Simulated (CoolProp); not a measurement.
A single-stage vapour-compression cycle with the fluid: evaporating at 229.15 K (dew point), condensing at 297.15 K (bubble point), superheat 0 K, subcooling 2 K, compressor efficiency 0.7, no pressure losses. The same conditions are run with several fluids, on thermodynamics alone (safety and materials aside).

Model: reference Helmholtz-energy equation of state of each fluid (R142b: Lemmon 2006; 1-butene: Lemmon 2005; carbonyl sulfide: Lemmon 2006; nitrous oxide: Lemmon 2006; R152A: Outcalt 1996; R404A: Lemmon 2003), in CoolProp. Blends and air are pseudo-pure fits.

```
fluid             cooling COP  pressure ratio  discharge temperature (K)  refrigerating effect (kJ/kg)  volumetric capacity (kJ/m³)
----------------  -----------  --------------  -------------------------  ----------------------------  ---------------------------
R142b                    1.83            17.2                      343.1                           161                          164
1-butene                 1.84            16.4                      339.3                           283                          148
carbonyl sulfide         1.80            9.35                      411.9                           222                          967
nitrous oxide            1.37            6.80                      393.8                           176                         3740
R152A                    1.82            15.1                      364.1                           237                          321
R404A                    1.57            11.2                      328.3                           109                          641
```
